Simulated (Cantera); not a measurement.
# Reactions in the system N-O-Zr

Source: NASA polynomial tables (part measured, part estimated), evaluated in Cantera. Values are per mole of reaction as written; species without (g) are pure solids or liquids, kept so even where they would boil at 1 bar. ZrN: taken at fixed stoichiometry.

2 Zr + NO2(g) → ZrO2 + ZrN

```csv
T (K),ΔH° (kJ),ΔS° (J/K),ΔG° (kJ),log10 K,condensed phases
300,-1496.9,-228.5,-1428.3,248.69,"Zr(α), ZrO2(monoclinic), ZrN(s)"
825,-1488.2,-212.2,-1313.1,83.14,"Zr(α), ZrO2(monoclinic), ZrN(s)"
900,-1487.0,-210.9,-1297.2,75.29,"Zr(α), ZrO2(monoclinic), ZrN(s)"
975,-1486.0,-209.8,-1281.5,68.65,"Zr(α), ZrO2(monoclinic), ZrN(s)"
1050,-1485.0,-208.8,-1265.8,62.97,"Zr(α), ZrO2(monoclinic), ZrN(s)"
1125,-1484.1,-207.9,-1250.2,58.04,"Zr(α), ZrO2(monoclinic), ZrN(s)"
1200,-1490.7,-213.8,-1234.1,53.72,"Zr(β), ZrO2(monoclinic), ZrN(s)"
```

2 ZrO2 + 3 N2(g) → 4 NO(g) + 2 ZrN

```tsv
T (K)	ΔH° (kJ)	ΔS° (J/K)	ΔG° (kJ)	log10 K
300	1829.5	245.2	1755.9	-305.73
825	1825.8	238.5	1629.0	-103.14
900	1825.1	237.8	1611.1	-93.51
975	1824.5	237.1	1593.3	-85.36
1050	1823.9	236.5	1575.6	-78.38
1125	1823.2	235.9	1557.8	-72.33
1200	1822.6	235.4	1540.2	-67.04
```
